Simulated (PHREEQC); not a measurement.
Part of a PHREEQC output (ion-association model, wateq4f.dat) (species under 1e-09 mol/kgw left out):

```
Initial solution 1.

-----------------------------Solution composition------------------------------

	Elements           Molality       Moles

	Cl                1.300e-03   1.300e-03
	Li                3.400e-02   3.400e-02
	Ni                6.000e-02   6.000e-02
	S(6)              7.700e-02   7.700e-02

----------------------------Description of solution----------------------------

                                       pH  =   3.356      Charge balance
                                       pe  =   4.000
                        Activity of water  =   0.998
                 Ionic strength (mol/kgw)  =   1.775e-01
                       Mass of water (kg)  =   1.000e+00
                 Total alkalinity (eq/kg)  =  -1.300e-03
                       Temperature (°C)  =  20.00
                  Electrical balance (eq)  =  -1.097e-10
 Percent error, 100*(Cat-|An|)/(Cat+|An|)  =  -0.00
                               Iterations  =   9
                                  Total H  = 1.110137e+02
                                  Total O  = 5.581422e+01

----------------------------Distribution of species----------------------------

                                               Log       Log       Log    mole V
   Species          Molality    Activity  Molality  Activity     Gamma  cm³/mol

   H+              5.483e-04   4.406e-04    -3.261    -3.356    -0.095      0.00
   H2O             5.551e+01   9.976e-01     1.744    -0.001     0.000     18.05
Cl            1.300e-03
   Cl-             1.268e-03   9.163e-04    -2.897    -3.038    -0.141     (0)
   NiCl+           3.216e-05   2.423e-05    -4.493    -4.616    -0.123     (0)
   NiCl2           7.738e-08   8.061e-08    -7.111    -7.094     0.018     (0)
Li            3.400e-02
   Li+             3.194e-02   2.443e-02    -1.496    -1.612    -0.117     (0)
   LiSO4-          2.057e-03   1.538e-03    -2.687    -2.813    -0.126     (0)
Ni            6.000e-02
   Ni+2            3.268e-02   1.053e-02    -1.486    -1.978    -0.492     (0)
   NiSO4           2.722e-02   2.835e-02    -1.565    -1.547     0.018     (0)
   Ni(SO4)2-2      7.124e-05   2.295e-05    -4.147    -4.639    -0.492     (0)
   NiCl+           3.216e-05   2.423e-05    -4.493    -4.616    -0.123     (0)
   NiCl2           7.738e-08   8.061e-08    -7.111    -7.094     0.018     (0)
   NiOH+           3.055e-09   2.301e-09    -8.515    -8.638    -0.123     (0)
S(6)          7.700e-02
   SO4-2           4.683e-02   1.443e-02    -1.329    -1.841    -0.511     (0)
   NiSO4           2.722e-02   2.835e-02    -1.565    -1.547     0.018     (0)
   LiSO4-          2.057e-03   1.538e-03    -2.687    -2.813    -0.126     (0)
   HSO4-           7.517e-04   5.554e-04    -3.124    -3.255    -0.131     (0)
   Ni(SO4)2-2      7.124e-05   2.295e-05    -4.147    -4.639    -0.492     (0)

------------------------------Saturation indices-------------------------------

  Phase               SI** log IAP   log K(293 K,   1 atm)

  Bunsenite        -8.02      4.73   12.75  NiO
  H2(g)           -14.71    -17.84   -3.13  H2
  H2O(g)           -1.64     -0.00    1.64  H2O
  Morenosite       -1.43     -3.83   -2.40  NiSO4:7H2O
  Ni(OH)2          -5.69      4.73   10.42  Ni(OH)2
  Ni4(OH)6SO4     -21.62     10.38   32.00  Ni4(OH)6SO4
  O2(g)           -55.49    -58.34   -2.85  O2
  Retgersite       -1.77     -3.82   -2.05  NiSO4:6H2O

**For a gas, SI = log10(fugacity). Fugacity = pressure * phi / 1 atm.
  For ideal gases, phi = 1.
```

**Question.** What share of the Cl does its main species hold, and what mean charge does dissolved Cl carry?

**Answer.** Cl- holds 98 % of the Cl; over all its species the charge per Cl is -0.95.

This is a speciation only: nothing precipitates in the calculation. Rows of some solids may be left out of the saturation table. The pe isn't typed and stays at its default of 4, so the indices of metals, sulfur and redox gases mean little.
